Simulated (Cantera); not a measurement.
## Reactions in the system B-N-O

Source: NASA polynomial tables (part measured, part estimated), evaluated in Cantera. Values are per mole of reaction as written; species without (g) are pure solids or liquids, kept so even where they would boil at 1 bar.

3 N2(g) + 2 B2O2(g) → 2 NO2(g) + 4 BN

| T (K) | ΔH° (kJ) | ΔS° (J/K) | ΔG° (kJ) | log10 K |
|---|---|---|---|---|
| 300 | -23.3 | -520.9 | 133.0 | -23.15 |
| 2125 | 19.0 | -500.8 | 1083.1 | -26.62 |
| 2150 | 19.9 | -500.3 | 1095.6 | -26.62 |
| 2175 | 20.9 | -499.9 | 1108.1 | -26.61 |
| 2200 | 21.8 | -499.4 | 1120.6 | -26.61 |
| 2225 | 22.8 | -499.0 | 1133.1 | -26.60 |
| 2250 | 23.7 | -498.6 | 1145.5 | -26.59 |
| 2275 | 24.7 | -498.2 | 1158.0 | -26.59 |
| 2300 | 25.6 | -497.8 | 1170.5 | -26.58 |
| 2325 | 26.5 | -497.4 | 1182.9 | -26.58 |

N(g) + B2O2(g) → 2 B + NO2(g)

```csv
T (K),ΔH° (kJ),ΔS° (J/K),ΔG° (kJ),log10 K
300,17.5,-144.2,60.8,-10.58
2125,25.1,-144.7,332.4,-8.17
2150,25.4,-144.5,336.1,-8.16
2175,25.7,-144.3,339.7,-8.16
2200,26.0,-144.2,343.3,-8.15
2225,26.4,-144.0,346.9,-8.14
2250,26.7,-143.9,350.5,-8.14
2275,27.1,-143.7,354.1,-8.13
2300,27.4,-143.6,357.7,-8.12
2325,27.8,-143.4,361.2,-8.12
```
